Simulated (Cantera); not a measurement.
Input: 1 mol CCl₄, 0.26 mol HCl, held at 1698.15 K and 1.00 bar.

These are equilibrium values from Cantera (NASA tables, ideal gas, pure condensed phases), not measurements of a reactor. Candidate condensed phases: C, C₆H₆, C₇H₈, C₈H₁₈; 91 gas species. The numbers say what is thermodynamically allowed, not how fast it happens.

Question: What is the equilibrium state?

Answer: 
| Property | Value |
|---|---|
| x(Cl₂) | 0.731 |
| x(Cl) | 0.163 |
| x(HCl) | 0.106 |
| x(C₂Cl₂) | 4.95e-5 |
| x(CCl₄) | 4.93e-5 |
| x(CCl₃) | 1.86e-5 |
| x(CCl₂) | 3.30e-6 |
| x(C₂Cl₄) | 2.94e-6 |
| n(C(graphite)) | 1.000 mol |
| gas amount | 2.460 mol |
